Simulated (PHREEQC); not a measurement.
PHREEQC input (ion-association model, wateq4f.dat):

```
SOLUTION 1
  temp 25
  units mol/kgw
  pH 7 charge
  Se(6) 0.0026
  Na 0.00025
END
```

Output (species under 1e-12 mol/kgw left out):

```
Initial solution 1.

-----------------------------Solution composition------------------------------

	Elements           Molality       Moles

	Na                2.500e-04   2.500e-04
	Se(6)             2.600e-03   2.600e-03

----------------------------Description of solution----------------------------

                                       pH  =   2.371      Charge balance
                                       pe  =   4.000
                        Activity of water  =   1.000
                 Ionic strength (mol/kgw)  =   7.125e-03
                       Mass of water (kg)  =   1.000e+00
                 Total alkalinity (eq/kg)  =  -4.950e-03
                       Temperature (°C)  =  25.00
                  Electrical balance (eq)  =   1.457e-16
 Percent error, 100*(Cat-|An|)/(Cat+|An|)  =   0.00
                               Iterations  =   9
                                  Total H  = 1.110174e+02
                                  Total O  = 5.551662e+01

----------------------------Distribution of species----------------------------

                                               Log       Log       Log    mole V
   Species          Molality    Activity  Molality  Activity     Gamma  cm³/mol

   H+              4.613e-03   4.261e-03    -2.336    -2.371    -0.034      0.00
   OH-             2.571e-12   2.349e-12   -11.590   -11.629    -0.039     (0)
   H2O             5.551e+01   9.999e-01     1.744    -0.000     0.000     18.07
Na            2.500e-04
   Na+             2.500e-04   2.289e-04    -3.602    -3.640    -0.038     (0)
Se(6)         2.600e-03
   SeO4-2          2.263e-03   1.585e-03    -2.645    -2.800    -0.154     (0)
   HSeO4-          3.375e-04   3.088e-04    -3.472    -3.510    -0.039     (0)

------------------------------Saturation indices-------------------------------

  Phase               SI** log IAP   log K(298 K,   1 atm)

  H2(g)           -12.74    -15.89   -3.15  H2
  H2O(g)           -1.51     -0.00    1.51  H2O
  O2(g)           -57.71    -60.60   -2.89  O2

**For a gas, SI = log10(fugacity). Fugacity = pressure * phi / 1 atm.
  For ideal gases, phi = 1.
```

Precipitation was switched off in this run. Rows of some solids may be left out of the saturation table. The pe isn't typed and stays at its default of 4, so the indices of metals, sulfur and redox gases mean little.
